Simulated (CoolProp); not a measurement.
The fluid at 324.51 K and 0.0602 MPa is throttled through a valve to 0.0323 MPa with no heat exchange. The same conditions are run with several fluids, on thermodynamics alone (safety and materials aside).

The numbers come from the reference Helmholtz-energy equation of state of each fluid (n-perfluorohexane: Gao 2022; carbonyl sulfide: Lemmon 2006; R13: Platzer 1990; trans-2-butene: Lemmon 2005; R1123: Akasaka 2020) in CoolProp. The equations of Platzer and Polt are older, rougher fits.

```csv
fluid,temperature change (K),final density (kg/m³)
n-perfluorohexane,-0.6,4.14
carbonyl sulfide,?,?
R13,?,1.25
trans-2-butene,-0.6,?
R1123,?,?
```

What belongs in the gaps?


- carbonyl sulfide, temperature change (K): -0.5
- carbonyl sulfide, final density (kg/m³): 0.722
- R13, temperature change (K): -0.2
- trans-2-butene, final density (kg/m³): 0.678
- R1123, temperature change (K): -0.3
- R1123, final density (kg/m³): 0.985
